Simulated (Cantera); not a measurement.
Cantera with NASA thermochemical tables; ideal gases at 1 bar, condensed phases pure. Values are per mole of reaction as written; species without (g) are pure solids or liquids, kept so even where they would boil at 1 bar.

Q: Between 300 and 1248 K, where is each reaction favourable under standard conditions?
- 3 TiCl2 ⇌ Ti + 2 TiCl3(g)

A: 
- 3 TiCl2 ⇌ Ti + 2 TiCl3(g): ΔG° is 347 kJ at 300 K and -1 kJ at 1248 K; it changes sign between 1173 and 1248 K. ΔH° is 427 kJ and ΔS° 343 J/K at 1248 K.
